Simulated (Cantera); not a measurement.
Input (Python, Cantera) and output of one run.

```python
import numpy as np
import cantera as ct

gas_names = """
    N2 CL2
""".split()
cond_names = """
    Li(L) LiCL(L) Li3N(s)
""".split()


# ... load() reads the species with a 1 bar reference pressure and builds the phases ...
species = {s.name: s for s in load("nasa_gas.yaml", gas_names) + load("nasa_condensed.yaml", cond_names)}
T = 950
g = {n: (s.thermo.h(T) - T * s.thermo.s(T)) / (ct.gas_constant * T * np.log(10)) for n, s in species.items()}
valid = cond_names  # the entries whose range holds T


def stable(la, lb):
    # potentials (over RT ln 10) of the two non-metals from log10 p(N2) and log10 p(CL2) in bar
    mu = {}
    mu["N"] = (g["N2"] + la) / 2
    mu["Cl"] = (g["CL2"] + lb) / 2
    cost = {}
    for n in valid:
        c = species[n].composition
        cost[n] = (g[n] - sum(c.get(e, 0) * m for e, m in mu.items())) / c["Li"]
    return min(cost, key=cost.get)


results = []
for lb in [1, -4.2, -9.4, -14.7, -19.9, -25.1, -30.3, -35.6, -40.8, -46]:
    row = [stable(la, lb) for la in [-13, -12.4, -11.7, -11, -10.4, -9.8, -9.1, -8.4, -7.8, -7.2, -6.5, -5.8, -5.2, -4.5, -3.9, -3.2, -2.6, -1.9, -1.3, -0.7, 0]]
    results.append(row)
    print(f"{lb:6.1f}  " + " ".join(f"{valid.index(n):x}" for n in row))
print("key: " + ", ".join(f"{i:x} {n}" for i, n in enumerate(valid)))
```

It prints:

```
   1.0  1 1 1 1 1 1 1 1 1 1 1 1 1 1 1 1 1 1 1 1 1
  -4.2  1 1 1 1 1 1 1 1 1 1 1 1 1 1 1 1 1 1 1 1 1
  -9.4  1 1 1 1 1 1 1 1 1 1 1 1 1 1 1 1 1 1 1 1 1
 -14.7  1 1 1 1 1 1 1 1 1 1 1 1 1 1 1 1 1 1 1 1 1
 -19.9  1 1 1 1 1 1 1 1 1 1 1 1 1 1 1 1 1 1 1 1 1
 -25.1  1 1 1 1 1 1 1 1 1 1 1 1 1 1 1 1 1 1 1 1 1
 -30.3  1 1 1 1 1 1 1 1 1 1 1 1 1 1 1 1 1 1 1 1 1
 -35.6  1 1 1 1 1 1 1 1 1 1 1 1 1 1 1 1 1 1 2 2 2
 -40.8  0 0 0 0 0 0 0 0 0 0 0 0 0 0 2 2 2 2 2 2 2
 -46.0  0 0 0 0 0 0 0 0 0 0 0 0 0 0 2 2 2 2 2 2 2
key: 0 Li(L), 1 LiCL(L), 2 Li3N(s)
```

Source: NASA polynomial tables (part measured, part estimated), evaluated in Cantera.
